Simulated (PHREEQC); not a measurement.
PHREEQC input (ion-association model, wateq4f.dat):

```
SOLUTION 1
  temp 60
  units mol/kgw
  pH 7 charge
  S(6) 0.12
  Cu(2) 0.12
  N(5) 0.04
  Cl 3.8e-05
  K 3.8e-05
END
```

Output:

```
Initial solution 1.

-----------------------------Solution composition------------------------------

	Elements           Molality       Moles

	Cl                3.800e-05   3.800e-05
	Cu(2)             1.200e-01   1.200e-01
	K                 3.800e-05   3.800e-05
	N(5)              4.000e-02   4.000e-02
	S(6)              1.200e-01   1.200e-01

----------------------------Description of solution----------------------------

                                       pH  =   2.067      Charge balance
                                       pe  =   4.000
                        Activity of water  =   0.996
                 Ionic strength (mol/kgw)  =   2.675e-01
                       Mass of water (kg)  =   1.000e+00
                 Total alkalinity (eq/kg)  =  -4.000e-02
                       Temperature (°C)  =  60.00
                  Electrical balance (eq)  =  -4.025e-16
 Percent error, 100*(Cat-|An|)/(Cat+|An|)  =  -0.00
                               Iterations  =   9
                                  Total H  = 1.110524e+02
                                  Total O  = 5.610622e+01

----------------------------Distribution of species----------------------------

                                               Log       Log       Log    mole V
   Species          Molality    Activity  Molality  Activity     Gamma  cm³/mol

   H+              1.104e-02   8.561e-03    -1.957    -2.067    -0.110      0.00
   OH-             1.619e-11   1.080e-11   -10.791   -10.967    -0.176     (0)
   H2O             5.551e+01   9.959e-01     1.744    -0.002     0.000     18.32
Cl            3.800e-05
   Cl-             3.051e-05   2.054e-05    -4.516    -4.687    -0.172     (0)
   CuCl+           7.493e-06   5.102e-06    -5.125    -5.292    -0.167     (0)
   CuCl2           7.425e-11   7.896e-11   -10.129   -10.103     0.027     (0)
   CuCl3-          1.472e-17   1.002e-17   -16.832   -16.999    -0.167     (0)
   CuCl4-2         8.591e-24   2.131e-24   -23.066   -23.671    -0.606     (0)
Cu(2)         1.200e-01
   Cu+2            7.133e-02   1.991e-02    -1.147    -1.701    -0.554     (0)
   CuSO4           4.866e-02   5.175e-02    -1.313    -1.286     0.027     (0)
   CuCl+           7.493e-06   5.102e-06    -5.125    -5.292    -0.167     (0)
   CuOH+           3.402e-08   2.316e-08    -7.468    -7.635    -0.167     (0)
   Cu2(OH)2+2      1.952e-08   5.264e-09    -7.710    -8.279    -0.569     (0)
   CuCl2           7.425e-11   7.896e-11   -10.129   -10.103     0.027     (0)
   Cu(OH)2         5.294e-12   5.630e-12   -11.276   -11.249     0.027     (0)
   CuCl3-          1.472e-17   1.002e-17   -16.832   -16.999    -0.167     (0)
   Cu(OH)3-        5.476e-23   3.946e-23   -22.262   -22.404    -0.142     (0)
   CuCl4-2         8.591e-24   2.131e-24   -23.066   -23.671    -0.606     (0)
   Cu(OH)4-2       3.397e-33   9.160e-34   -32.469   -33.038    -0.569     (0)
H(0)          7.143e-16
   H2              3.571e-16   3.798e-16   -15.447   -15.420     0.027     (0)
K             3.800e-05
   K+              3.401e-05   2.290e-05    -4.468    -4.640    -0.172     (0)
   KSO4-           3.988e-06   2.849e-06    -5.399    -5.545    -0.146     (0)
N(5)          4.000e-02
   NO3-            4.000e-02   2.607e-02    -1.398    -1.584    -0.186     (0)
O(0)          0.000e+00
   O2              0.000e+00   0.000e+00   -51.461   -51.434     0.027     (0)
S(6)          1.200e-01
   CuSO4           4.866e-02   5.175e-02    -1.313    -1.286     0.027     (0)
   SO4-2           4.237e-02   1.025e-02    -1.373    -1.989    -0.616     (0)
   HSO4-           2.896e-02   2.009e-02    -1.538    -1.697    -0.159     (0)
   KSO4-           3.988e-06   2.849e-06    -5.399    -5.545    -0.146     (0)

------------------------------Saturation indices-------------------------------

  Phase               SI** log IAP   log K(333 K,   1 atm)

  Antlerite        -7.12      1.17    8.29  Cu3(OH)4SO4
  Atacamite        -7.79     -1.89    5.90  Cu2(OH)3Cl
  Brochantite     -11.74      3.60   15.34  Cu4(OH)6SO4
  Chalcanthite     -1.17     -3.70   -2.53  CuSO4:5H2O
  Cu(OH)2          -5.04      2.43    7.47  Cu(OH)2
  Cu2(OH)3NO3      -6.69      1.21    7.90  Cu2(OH)3NO3
  CuOCuSO4        -10.05     -1.26    8.79  CuO:CuSO4
  CuSO4            -5.30     -3.69    1.61  CuSO4
  H2(g)           -12.13    -15.42   -3.29  H2
  H2O(g)           -0.70     -0.00    0.70  H2O
  Langite         -10.14      3.60   13.74  Cu4(OH)6SO4:H2O
  Melanothallite  -13.86    -11.08    2.78  CuCl2
  O2(g)           -48.37    -51.43   -3.06  O2
  Tenorite         -4.01      2.43    6.45  CuO

**For a gas, SI = log10(fugacity). Fugacity = pressure * phi / 1 atm.
  For ideal gases, phi = 1.
```

No solid was allowed to form. At this temperature some constants are extrapolated from 25 °C, and those without enthalpy data are left unchanged. Rows of some solids may be left out of the saturation table. The pe isn't typed and stays at its default of 4, so the indices of metals, sulfur and redox gases mean little. Solids whose constants lack an enthalpy keep their 25 °C log K in the table.
